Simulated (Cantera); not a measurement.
A perfectly stirred reactor is fed with C2H4 : O2 : N2 = 1 : 3.12 : 11.8 (molar parts), equivalence ratio 0.96, at 1.20 bar; it is adiabatic with a 400 K inlet, and is followed from long to short residence time, starting on the burning branch (τ in s: 0.38, 0.14, 0.052, 0.019, 0.0071, 0.0026, 0.00097, 0.00036, 0.00013, 4.9e-05, 1.8e-05, 6.7e-06).

Detailed kinetics in Cantera: GRI-Mech 3.0 (53 species, 325 reactions). GRI-Mech 3.0 was tuned for natural gas; its chemistry of ethylene as a main component is partial and can be far from experiment.

Problem. What does this change do: C2H4 1 to 0.77 parts?

Solution. 
```tsv
quantity	before	after
blow-out, bracketed by the residence times tried	burning at 49.0 µs, out at 18.0 µs	burning at 49.0 µs, out at 18.0 µs
x(C2H4) at τ = 0.380 s	1.99e-7	5.19e-7
x(O2) at τ = 0.380 s	0.0139	0.0507
x(CH4) at τ = 0.380 s	8.42e-9	1.12e-8
x(C2H) at τ = 0.380 s	3.49e-9	2.04e-9
x(HO2) at τ = 0.380 s	1.57e-6	1.69e-6
x(C2H4) at τ = 0.970 ms	3.14e-5	4.16e-5
x(O2) at τ = 0.970 ms	0.0261	0.0570
x(CH4) at τ = 0.970 ms	6.42e-7	6.18e-7
x(C2H) at τ = 0.970 ms	2.97e-7	9.04e-8
x(HO2) at τ = 0.970 ms	4.63e-6	9.28e-6
```
